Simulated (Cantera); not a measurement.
Thermodynamics of thermal oxidation and active oxidation of silicon, feed Si + O₂ + N₂

Charge: 1 mol Si, a varied amount of O₂, 1000 mol N₂, at 26.0 mbar.

Method: chemical equilibrium by Gibbs-energy minimisation in Cantera with the NASA 1993 tables (ideal gas, pure condensed phases). Candidate condensed phases: Si, SiO₂, Si₂N₂O, Si₃N₄; 16 gas species. N₂ is the only nitrogen source here; it is nearly inert below about 1500 K, so the nitride shown seldom forms there in practice. Mutual solubility and eutectic melting of coexisting phases are not modelled. The tables hold silica as quartz up to 1696 K and as liquid above; real silica turns to tridymite and cristobalite and melts near 1996 K. The numbers say what is thermodynamically allowed, not how fast it happens.

Stable condensed phases:

```
T in K \ n(O₂) in mol
         0.26 0.32 0.39 0.49  0.6 0.74 0.91  1.1  1.4  1.7  2.1
   2073     A    A    A    A    A    A    A    A    A    B    B
   1973     A    A    A    A    B    B    B    B    B    B    B
   1873     C    A    A    A    B    B    B    B    B    B    B
   1773     D    D    D    A    B    B    B    B    B    B    B
   1673     E    E    F    F    B    B    B    B    B    B    B
   1573     F    F    F    F    B    B    B    B    B    B    B
   1473     F    G    G    G    G    G    G    B    B    B    B
   1373     G    G    G    G    G    G    G    B    B    B    B
   1273     G    G    G    G    G    G    G    B    B    B    B
   1173     G    G    G    G    G    G    G    B    B    B    B
```

A: gas only; B: SiO₂; C: Si; D: Si₃N₄; E: Si₂N₂O + Si₃N₄; F: Si₂N₂O; G: SiO₂ + Si₂N₂O.
